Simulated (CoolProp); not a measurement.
A single-stage vapour-compression cycle with the fluid: evaporating at 211.15 K (dew point), condensing at 231.15 K (bubble point), superheat 10 K, subcooling 0 K, compressor efficiency 0.75, no pressure losses. The same conditions are run with several fluids, on thermodynamics alone (safety and materials aside).

Computed with CoolProp (reference Helmholtz-energy equation of state of each fluid (ammonia: Gao 2020; R1234yf: Lemmon 2022; R1123: Akasaka 2020; ethylene: Smukala 2000; R410A: Lemmon 2003; propylene: Lemmon 2013)). Blends and air are pseudo-pure fits.

```json
[
 {"fluid": "ammonia", "cooling COP": "6.87", "pressure ratio": "3.36", "discharge temperature (K)": "…", "refrigerating effect (kJ/kg)": "1380", "volumetric capacity (kJ/m³)": "247"},
 {"fluid": "R1234yf", "cooling COP": "…", "pressure ratio": "3.02", "discharge temperature (K)": "254.3", "refrigerating effect (kJ/kg)": "181", "volumetric capacity (kJ/m³)": "212"},
 {"fluid": "R1123", "cooling COP": "7.17", "pressure ratio": "2.55", "discharge temperature (K)": "262.6", "refrigerating effect (kJ/kg)": "207", "volumetric capacity (kJ/m³)": "928"},
 {"fluid": "ethylene", "cooling COP": "6.69", "pressure ratio": "…", "discharge temperature (K)": "267.3", "refrigerating effect (kJ/kg)": "…", "volumetric capacity (kJ/m³)": "4460"},
 {"fluid": "R410A", "cooling COP": "7.11", "pressure ratio": "2.80", "discharge temperature (K)": "272.7", "refrigerating effect (kJ/kg)": "…", "volumetric capacity (kJ/m³)": "605"},
 {"fluid": "propylene", "cooling COP": "7.25", "pressure ratio": "2.59", "discharge temperature (K)": "266.2", "refrigerating effect (kJ/kg)": "424", "volumetric capacity (kJ/m³)": "…"}
]
```

### Question
What belongs in the gaps?

### Answer

- ammonia, discharge temperature (K): 319.0
- R1234yf, cooling COP: 7.32
- ethylene, pressure ratio: 1.95
- ethylene, refrigerating effect (kJ/kg): 372
- R410A, refrigerating effect (kJ/kg): 262
- propylene, volumetric capacity (kJ/m³): 495
